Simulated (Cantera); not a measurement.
# Reactions in the system B-H-O

Source: NASA polynomial tables (part measured, part estimated), evaluated in Cantera. Values are per mole of reaction as written; species without (g) are pure solids or liquids, kept so even where they would boil at 1 bar.

HBO2(g) = B + H(g) + O2(g)

```tsv
T (K)	ΔH° (kJ)	ΔS° (J/K)	ΔG° (kJ)	log10 K
898	789.1	105.6	694.2	-40.38
998	790.5	107.2	683.6	-35.78
1098	791.9	108.5	672.8	-32.01
1198	793.3	109.7	661.9	-28.86
1298	794.5	110.7	650.9	-26.19
1398	795.8	111.6	639.8	-23.90
1498	797.0	112.4	628.6	-21.92
1598	798.1	113.2	617.3	-20.18
```

2 B + H2O2(g) = 2 H(g) + B2O2(g)

```json
[
 {"T (K)": "898", "ΔH° (kJ)": "127.2", "ΔS° (J/K)": "248.5", "ΔG° (kJ)": "-96.0", "log10 K": "5.58"},
 {"T (K)": "998", "ΔH° (kJ)": "128.0", "ΔS° (J/K)": "249.4", "ΔG° (kJ)": "-120.9", "log10 K": "6.33"},
 {"T (K)": "1098", "ΔH° (kJ)": "128.6", "ΔS° (J/K)": "250.0", "ΔG° (kJ)": "-145.8", "log10 K": "6.94"},
 {"T (K)": "1198", "ΔH° (kJ)": "129.1", "ΔS° (J/K)": "250.3", "ΔG° (kJ)": "-170.9", "log10 K": "7.45"},
 {"T (K)": "1298", "ΔH° (kJ)": "129.4", "ΔS° (J/K)": "250.6", "ΔG° (kJ)": "-195.9", "log10 K": "7.88"},
 {"T (K)": "1398", "ΔH° (kJ)": "129.5", "ΔS° (J/K)": "250.7", "ΔG° (kJ)": "-221.0", "log10 K": "8.26"},
 {"T (K)": "1498", "ΔH° (kJ)": "129.5", "ΔS° (J/K)": "250.7", "ΔG° (kJ)": "-246.0", "log10 K": "8.58"},
 {"T (K)": "1598", "ΔH° (kJ)": "129.4", "ΔS° (J/K)": "250.6", "ΔG° (kJ)": "-271.1", "log10 K": "8.86"}
]
```
